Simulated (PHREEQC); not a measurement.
Phosphoric acid bath: speciation

Solution (25 °C): 0.11 mol H3PO4, 0.0023 mol H2SO4 and 0.0017 mol H4SiO4 per kg of water. Closed to the air; pH follows from the charge balance.

Equilibrium calculation in PHREEQC: ion-association model, phreeqc.dat.

**Question.** Give the saturation index SI = log(IAP/K) of Chalcedony (SiO2), SiO2(a) (SiO2), before anything precipitates. Which could form?

**Answer.** Chalcedony +0.79; SiO2(a) -0.05. Supersaturated: Chalcedony. (pH 1.59.)
